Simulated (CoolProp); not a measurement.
A single-stage vapour-compression cycle with the fluid: evaporating at 271.15 K (dew point), condensing at 291.15 K (bubble point), superheat 10 K, subcooling 0 K, compressor efficiency 0.85, no pressure losses. The same conditions are run with several fluids, on thermodynamics alone (safety and materials aside).

The numbers come from the reference Helmholtz-energy equation of state of each fluid (ethane: Bücker 2006; n-butane: Bücker 2006; R124: de Vries 1995; chlorine: Thol 2021; R143a: Lemmon and Jacobsen 2000; CHF3 (R23): Penoncello 2003) in CoolProp.

```json
[
 {"fluid": "ethane", "cooling COP": "8.11", "pressure ratio": "1.59", "discharge temperature (K)": "___", "refrigerating effect (kJ/kg)": "259", "volumetric capacity (kJ/m³)": "10200"},
 {"fluid": "n-butane", "cooling COP": "10.7", "pressure ratio": "2.03", "discharge temperature (K)": "303.1", "refrigerating effect (kJ/kg)": "___", "volumetric capacity (kJ/m³)": "878"},
 {"fluid": "R124", "cooling COP": "10.6", "pressure ratio": "2.03", "discharge temperature (K)": "303.3", "refrigerating effect (kJ/kg)": "___", "volumetric capacity (kJ/m³)": "1360"},
 {"fluid": "chlorine", "cooling COP": "___", "pressure ratio": "1.85", "discharge temperature (K)": "334.8", "refrigerating effect (kJ/kg)": "253", "volumetric capacity (kJ/m³)": "2800"},
 {"fluid": "R143a", "cooling COP": "___", "pressure ratio": "1.80", "discharge temperature (K)": "306.3", "refrigerating effect (kJ/kg)": "170", "volumetric capacity (kJ/m³)": "4090"},
 {"fluid": "CHF3 (R23)", "cooling COP": "7.64", "pressure ratio": "___", "discharge temperature (K)": "314.2", "refrigerating effect (kJ/kg)": "116", "volumetric capacity (kJ/m³)": "11300"}
]
```

Q: Some entries are withheld; supply them.

A: 
- ethane, discharge temperature (K): 311.6
- n-butane, refrigerating effect (kJ/kg): 356
- R124, refrigerating effect (kJ/kg): 146
- chlorine, cooling COP: 10.4
- R143a, cooling COP: 10.1
- CHF3 (R23), pressure ratio: 1.68
